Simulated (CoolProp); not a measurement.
A simple Rankine cycle with isopentane: condensing at 288.15 K, boiler at 2.69 MPa, turbine inlet 447.6 K, turbine efficiency 0.8, pump efficiency 0.8, no recuperator. Each further row changes one setting.

Model: reference Helmholtz-energy equation of state, Lemmon 2006, in CoolProp. It is a short technical equation, of lower accuracy than the large ones.

| case | thermal efficiency (%) | net work (kJ/kg) | heat in (kJ/kg) | turbine exit temperature (K) | volume ratio over the turbine |
|---|---|---|---|---|---|
| as stated | 18.9 | 109 | 578 | 353.5 | 61.0 |
| turbine inlet 467.6 K | 18.8 | 122 | 648 | 381.9 | 51.6 |
| condensing temperature 280.15 K | 20.0 | 119 | 596 | 348.1 | 82.6 |
| boiler pressure 1.88 MPa | 17.8 | 111 | 621 | 374.4 | 33.0 |
| turbine efficiency 0.7 | 16.4 | 95.0 | 578 | 360.9 | 62.3 |
